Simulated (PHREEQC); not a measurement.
Make-up at 77 °C: 0.052 mol NaH2PO4, 0.012 mol Na2CO3 and 0.018 mol KCl per kg of water. Closed to the air; pH follows from the charge balance.

The numbers come from PHREEQC with the ion-association model, phreeqc.dat.

Precipitation was switched off in this run.

Task: Order these P species by the share of P that they hold, largest first: NaHPO4-, HPO4-2, KHPO4-, H2PO4-.

Result: H2PO4- (68 %), HPO4-2 (30 %), NaHPO4- (1.5 %), KHPO4- (0.34 %)

Task: Order these C species by the share of C that they hold, largest first: NaHCO3, HCO3-, NaCO3-, CO2.

Result: HCO3- (60 %), CO2 (39 %), NaHCO3 (1.1 %), NaCO3- (0.11 %)

The pH is 6.38 and the ionic strength 0.109 mol/kgw. At this temperature some constants are extrapolated from 25 °C, and those without enthalpy data are left unchanged.
